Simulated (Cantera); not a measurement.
Feed: 1 mol CCl4, 0.038 mol CH4, equilibrated at 1.00 bar.

Cantera equilibrium calculation (NASA polynomials, part measured and part estimated; ideal gas, pure solids and liquids). Candidate condensed phases: C, C6H6, C7H8, C8H18; 91 gas species. The tables' values for CCl are old estimates; treat these amounts as uncertain. Gases not in the tables: chlorinated aromatics. Rates play no part.

x: gas mole fraction; n: condensed amount in mol.

```
T (°C)    x Cl   x Cl2   x HCl       x H   x C2Cl2      x C3  n C(graphite)
------  ------  ------  ------  --------  --------  --------  -------------
1200    0.0456   0.883  0.0716  2.04e-10   5.95e-6    <1e-12           1.04
1350       [?]     [?]  0.0691       [?]       [?]    <1e-12           1.04
1500     0.233   0.702  0.0647   1.73e-8   8.98e-5    <1e-12           1.04
1650       [?]     [?]     [?]       [?]       [?]       [?]           1.04
1800     0.583   0.365  0.0519   4.54e-7  0.000374  1.57e-10           1.04
1950     0.738   0.215  0.0462   1.86e-6  0.000505   3.83e-9           1.03
2100     0.840   0.117  0.0424   7.04e-6  0.000562   6.18e-8           1.03
2250     0.898  0.0615  0.0403   2.45e-5  0.000558   7.09e-7           1.03
2400     0.927  0.0330  0.0392   7.74e-5  0.000525   6.13e-6           1.03
2550     0.942  0.0185  0.0385  0.000221  0.000483   4.18e-5           1.03
2700     0.950  0.0108  0.0377  0.000572  0.000441  0.000233           1.03
```

Fill in the missing entries.


- 1650, x Cl: 0.400
- 1650, x Cl2: 0.541
- 1650, x HCl: 0.0586
- 1650, x H: 9.78e-8
- 1650, x C2Cl2: 0.000213
- 1650, x C3: 3.85e-12
- 1350, x Cl: 0.114
- 1350, x Cl2: 0.817
- 1350, x H: 2.29e-9
- 1350, x C2Cl2: 2.75e-5
